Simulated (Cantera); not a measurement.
**Reactions in the system C-Cu-H-O**

Cantera with NASA thermochemical tables; ideal gases at 1 bar, condensed phases pure. Values are per mole of reaction as written; species without (g) are pure solids or liquids, kept so even where they would boil at 1 bar.

6 CO(g) + 3 Cu + 4 CH4(g) = 3 Cu(OH)2 + 5 C2H2(g)

```json
[
 {"T (K)": "300", "ΔH° (kJ)": "751.7", "ΔS° (J/K)": "-700.4", "ΔG° (kJ)": "961.8", "log10 K": "-167.46", "condensed phases": "Cu(s), Cu(OH)2(s)"},
 {"T (K)": "1050", "ΔH° (kJ)": "851.5", "ΔS° (J/K)": "-533.0", "ΔG° (kJ)": "1411.2", "log10 K": "-70.20", "condensed phases": "Cu(s), Cu(OH)2(s)"},
 {"T (K)": "1100", "ΔH° (kJ)": "857.2", "ΔS° (J/K)": "-527.8", "ΔG° (kJ)": "1437.7", "log10 K": "-68.27", "condensed phases": "Cu(s), Cu(OH)2(s)"},
 {"T (K)": "1150", "ΔH° (kJ)": "862.6", "ΔS° (J/K)": "-522.9", "ΔG° (kJ)": "1464.0", "log10 K": "-66.50", "condensed phases": "Cu(s), Cu(OH)2(s)"},
 {"T (K)": "1200", "ΔH° (kJ)": "867.8", "ΔS° (J/K)": "-518.5", "ΔG° (kJ)": "1490.0", "log10 K": "-64.86", "condensed phases": "Cu(s), Cu(OH)2(s)"},
 {"T (K)": "1250", "ΔH° (kJ)": "872.8", "ΔS° (J/K)": "-514.5", "ΔG° (kJ)": "1515.9", "log10 K": "-63.34", "condensed phases": "Cu(s), Cu(OH)2(s)"},
 {"T (K)": "1300", "ΔH° (kJ)": "877.5", "ΔS° (J/K)": "-510.8", "ΔG° (kJ)": "1541.5", "log10 K": "-61.94", "condensed phases": "Cu(s), Cu(OH)2(s)"},
 {"T (K)": "1350", "ΔH° (kJ)": "881.9", "ΔS° (J/K)": "-507.4", "ΔG° (kJ)": "1566.9", "log10 K": "-60.63", "condensed phases": "Cu(s), Cu(OH)2(s)"},
 {"T (K)": "1400", "ΔH° (kJ)": "846.7", "ΔS° (J/K)": "-533.4", "ΔG° (kJ)": "1593.5", "log10 K": "-59.45", "condensed phases": "Cu(l), Cu(OH)2(s)"},
 {"T (K)": "1450", "ΔH° (kJ)": "850.8", "ΔS° (J/K)": "-530.5", "ΔG° (kJ)": "1620.0", "log10 K": "-58.36", "condensed phases": "Cu(l), Cu(OH)2(s)"},
 {"T (K)": "1500", "ΔH° (kJ)": "854.7", "ΔS° (J/K)": "-527.9", "ΔG° (kJ)": "1646.5", "log10 K": "-57.34", "condensed phases": "Cu(l), Cu(OH)2(s)"}
]
```
